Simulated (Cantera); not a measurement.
Feed: 1 mol CuO, 1.1 mol C, 0.84 mol N2, 16 mol CO, held at 627 °C and 2.50 bar.

Method: chemical equilibrium by Gibbs-energy minimisation in Cantera with the NASA 1993 tables (ideal gas, pure condensed phases). Candidate condensed phases: C, Cu, CuO, Cu2O; 27 gas species. Kinetics and transport are ignored.

Base state: CO2 0.697, CO 0.223, N2 0.0799 (mole fractions); condensed: C(graphite) + Cu(s).

**Question.** What changes in the equilibrium state with this change: pressure from 2.50 bar to 25.0 Pa?

**Answer.** 
```
species           before    after
----------------  ------  -------
CO                 0.223    0.952
N2                0.0799   0.0471
CO2                0.697  0.00126
C(graphite), mol    7.43    0.123
Cu(s), mol          1.00     1.00
```

**Question.** What changes in the equilibrium state with this change: temperature from 627 °C to 1277 °C?

**Answer.** 
```tsv
species	before	after
CO	0.223	0.952
N2	0.0799	0.0471
CO2	0.697	0.000981
C(graphite), mol	7.43	0.117
Cu(s), mol	1.00	0
Cu(l), mol	0	1.000
```

**Question.** What changes in the equilibrium state with this change: temperature from 627 °C to 2250 °C?

**Answer.** 
```json
[
 {"species": "CO", "before": "0.223", "after": "0.903"},
 {"species": "Cu", "before": "<1e-9", "after": "0.0520"},
 {"species": "N2", "before": "0.0799", "after": "0.0446"},
 {"species": "CO2", "before": "0.697", "after": "7.47e-6"},
 {"species": "Cu2", "before": "<1e-9", "after": "0.000556"},
 {"species": "CN", "before": "<1e-9", "after": "1.66e-5"},
 {"species": "C(graphite), mol", "before": "7.43", "after": "0.0997"},
 {"species": "Cu(s), mol", "before": "1.00", "after": "0"}
]
```
